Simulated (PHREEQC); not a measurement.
PHREEQC input (Pitzer model, pitzer.dat):

```
SOLUTION 1
  temp 25
  units mol/kgw
  pH 7 charge
  Cl 1.06
  Na 0.73
  S(6) 1.6
  Mg 1.6
  Li 0.33
END
```

Output (species under 1e-10 mol/kgw left out):

```
Initial solution 1.

-----------------------------Solution composition------------------------------

	Elements           Molality       Moles

	Cl                1.060e+00   1.060e+00
	Li                3.300e-01   3.300e-01
	Mg                1.600e+00   1.600e+00
	Na                7.300e-01   7.300e-01
	S(6)              1.600e+00   1.600e+00

----------------------------Description of solution----------------------------

                                       pH  =   6.077      Charge balance
                                       pe  =   4.000
    Specific Conductance (µS/cm,  25°C)  = 71273
                        Density (g/cm³)  =   1.19823
                               Volume (L)  =   1.04258
                        Activity of water  =   0.912
                 Ionic strength (mol/kgw)  =   7.460e+00
                       Mass of water (kg)  =   1.000e+00
                 Total alkalinity (eq/kg)  =   1.616e-14
                       Temperature (°C)  =  25.00
                  Electrical balance (eq)  =  -6.897e-09
 Percent error, 100*(Cat-|An|)/(Cat+|An|)  =  -0.00
                               Iterations  =  12
                         Gamma iterations  =   5
                      Osmotic coefficient  =   0.95594
                         Density of water  =   0.99704
                                  Total H  = 1.110124e+02
                                  Total O  = 6.190622e+01

----------------------------Distribution of species----------------------------

                                                    MacInnes  MacInnes
                                MacInnes       Log       Log       Log    mole V
   Species          Molality    Activity  Molality  Activity     Gamma  cm³/mol

   H+              5.667e-07   8.380e-07    -6.247    -6.077     0.170      0.00
   OH-             1.030e-07   1.102e-08    -6.987    -7.958    -0.971      6.57
   H2O             5.551e+01   9.125e-01     1.744    -0.040     0.000     18.07
Cl            1.060e+00
   Cl-             1.060e+00   6.866e-01     0.025    -0.163    -0.189     20.30
Li            3.300e-01
   Li+             3.300e-01   4.780e-01    -0.481    -0.321     0.161      0.22
Mg            1.600e+00
   Mg+2            1.600e+00   7.011e-01     0.204    -0.154    -0.358    -17.14
   MgOH+           2.208e-06   1.185e-06    -5.656    -5.926    -0.270     (0)
Na            7.300e-01
   Na+             7.300e-01   7.202e-01    -0.137    -0.143    -0.006      1.56
S(6)          1.600e+00
   SO4-2           1.600e+00   1.455e-02     0.204    -1.837    -2.041     27.70
   HSO4-           1.744e-06   1.162e-06    -5.758    -5.935    -0.176     42.18

------------------------------Saturation indices-------------------------------

  Phase               SI** log IAP   log K(298 K,   1 atm)

  Bischofite       -5.31     -0.72    4.59  MgCl2:6H2O
  Brucite          -5.19    -16.07  -10.88  Mg(OH)2
  Epsomite         -0.42     -2.27   -1.85  MgSO4:7H2O
  H2O(g)           -1.54     -0.04    1.50  H2O
  Halite           -1.89     -0.31    1.58  NaCl
  Hexahydrite      -0.66     -2.23   -1.57  MgSO4:6H2O
  Kieserite        -1.76     -2.03   -0.27  MgSO4:H2O
  Leonhardite      -1.26     -2.15   -0.89  MgSO4:4H2O
  MgCl2_2H2O      -15.12     -0.56   14.56  MgCl2:2H2O
  MgCl2_4H2O       -7.62     -0.64    6.98  MgCl2:4H2O
  Mirabilite       -1.28     -2.52   -1.24  Na2SO4:10H2O
  Pentahydrite     -0.91     -2.19   -1.28  MgSO4:5H2O
  Thenardite       -1.82     -2.12   -0.30  Na2SO4

**For a gas, SI = log10(fugacity). Fugacity = pressure * phi / 1 atm.
  For ideal gases, phi = 1.
```

Precipitation was switched off in this run. Rows of some solids may be left out of the saturation table. The pe isn't typed and stays at its default of 4, so the indices of metals, sulfur and redox gases mean little.
